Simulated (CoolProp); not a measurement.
A single-stage vapour-compression cycle with the fluid: evaporating at 327.15 K (dew point), condensing at 388.15 K (bubble point), superheat 2 K, subcooling 0 K, compressor efficiency 0.65, no pressure losses. The same conditions are run with several fluids, on thermodynamics alone (safety and materials aside).

Model: reference Helmholtz-energy equation of state of each fluid (R1336mzz(Z): McLinden 2020; R113: Marx 1992; water: Wagner 2002; R142b: Lemmon 2006; R245fa: Akasaka 2015; isopentane: Lemmon 2006), in CoolProp.

| fluid | cooling COP | pressure ratio | discharge temperature (K) | refrigerating effect (kJ/kg) | volumetric capacity (kJ/m³) |
|---|---|---|---|---|---|
| R1336mzz(Z) | 2.09 | 4.86 | 388.1 | 73.2 | 973 |
| R113 | 2.47 | 4.91 | 388.1 | 83.4 | 747 |
| water | 2.77 | 11.3 | 716.2 | 2120 | 211 |
| R142b | 1.98 | 3.63 | 401.4 | 86.2 | 2840 |
| R245fa | 2.06 | 4.49 | 391.0 | 82.8 | 1760 |
| isopentane | 2.21 | 4.27 | 388.2 | 164 | 1080 |

The compression ends wet for: R1336mzz(Z); R113; isopentane.
